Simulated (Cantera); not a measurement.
A freely propagating, adiabatic, planar premixed flame of CH₄ : O₂ : N₂ = 1 : 2.63 : 9.89 (molar parts), unburnt at 650 K and 0.300 bar; mixture-averaged transport, grid criteria slope 0.08 and curve 0.16, no radiation.

Detailed kinetics in Cantera: GRI-Mech 3.0 (53 species, 325 reactions). Burning velocities carry a grid error of a few per cent, more on coarse grids.

### Question
What does this change do: CH4 1 to 0.78 parts?

### Answer
| quantity | before | after |
|---|---|---|
| laminar burning velocity | 166 cm/s | 120 cm/s |
| thermal thickness | 1.00 mm | 1.20 mm |
| peak x(CH₂O) | 0.000952 | 0.000731 |
| peak x(H₂O₂) | 4.56e-6 | 5.89e-6 |
